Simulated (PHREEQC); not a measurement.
PHREEQC input (ion-association model, wateq4f.dat):

```
SOLUTION 1
  temp 15
  units mol/kgw
  pH 7 charge
  S(6) 0.2
  Cu(2) 0.07
  Na 0.26
END
```

Output (species under 1e-12 mol/kgw left out):

```
Initial solution 1.

-----------------------------Solution composition------------------------------

	Elements           Molality       Moles

	Cu(2)             7.000e-02   7.000e-02
	Na                2.600e-01   2.600e-01
	S(6)              2.000e-01   2.000e-01

----------------------------Description of solution----------------------------

                                       pH  =   4.908      Charge balance
                                       pe  =   4.000
                        Activity of water  =   0.992
                 Ionic strength (mol/kgw)  =   4.511e-01
                       Mass of water (kg)  =   1.000e+00
                 Total alkalinity (eq/kg)  =   1.527e-11
                       Temperature (°C)  =  15.00
                  Electrical balance (eq)  =   1.788e-11
 Percent error, 100*(Cat-|An|)/(Cat+|An|)  =   0.00
                               Iterations  =   8
                                  Total H  = 1.110125e+02
                                  Total O  = 5.630627e+01

----------------------------Distribution of species----------------------------

                                               Log       Log       Log    mole V
   Species          Molality    Activity  Molality  Activity     Gamma  cm³/mol

   H+              1.603e-05   1.235e-05    -4.795    -4.908    -0.113      0.00
   OH-             5.617e-10   3.622e-10    -9.251    -9.441    -0.191     (0)
   H2O             5.551e+01   9.922e-01     1.744    -0.003     0.000     18.03
Cu(2)         7.000e-02
   CuSO4           3.917e-02   4.346e-02    -1.407    -1.362     0.045     (0)
   Cu+2            3.078e-02   8.065e-03    -1.512    -2.093    -0.582     (0)
   Cu2(OH)2+2      2.253e-05   6.578e-06    -4.647    -5.182    -0.535     (0)
   CuOH+           9.795e-06   6.480e-06    -5.009    -5.188    -0.179     (0)
   Cu(OH)2         9.806e-07   1.088e-06    -6.009    -5.963     0.045     (0)
Na            2.600e-01
   Na+             2.289e-01   1.637e-01    -0.640    -0.786    -0.146     (0)
   NaSO4-          3.107e-02   2.178e-02    -1.508    -1.662    -0.154     (0)
S(6)          2.000e-01
   SO4-2           1.297e-01   2.835e-02    -0.887    -1.548    -0.661     (0)
   CuSO4           3.917e-02   4.346e-02    -1.407    -1.362     0.045     (0)
   NaSO4-          3.107e-02   2.178e-02    -1.508    -1.662    -0.154     (0)
   HSO4-           4.080e-05   2.761e-05    -4.389    -4.559    -0.169     (0)

------------------------------Saturation indices-------------------------------

  Phase               SI** log IAP   log K(288 K,   1 atm)

  Antlerite         3.50     11.79    8.29  Cu3(OH)4SO4
  Brochantite       4.17     19.51   15.34  Cu4(OH)6SO4
  Chalcanthite     -0.98     -3.66   -2.68  CuSO4:5H2O
  Cu(OH)2          -1.31      7.72    9.03  Cu(OH)2
  CuOCuSO4         -8.36      4.08   12.43  CuO:CuSO4
  CuSO4            -7.11     -3.64    3.47  CuSO4
  H2(g)           -17.82    -20.92   -3.11  H2
  H2O(g)           -1.78     -0.00    1.78  H2O
  Langite           1.71     19.51   17.80  Cu4(OH)6SO4:H2O
  Mirabilite       -1.56     -3.15   -1.60  Na2SO4:10H2O
  O2(g)           -51.07    -53.88   -2.81  O2
  Tenorite         -0.29      7.72    8.01  CuO
  Thenardite       -2.95     -3.12   -0.16  Na2SO4

**For a gas, SI = log10(fugacity). Fugacity = pressure * phi / 1 atm.
  For ideal gases, phi = 1.
```

No solid was allowed to form. Rows of some solids may be left out of the saturation table. The pe isn't typed and stays at its default of 4, so the indices of metals, sulfur and redox gases mean little. Solids whose constants lack an enthalpy keep their 25 °C log K in the table.
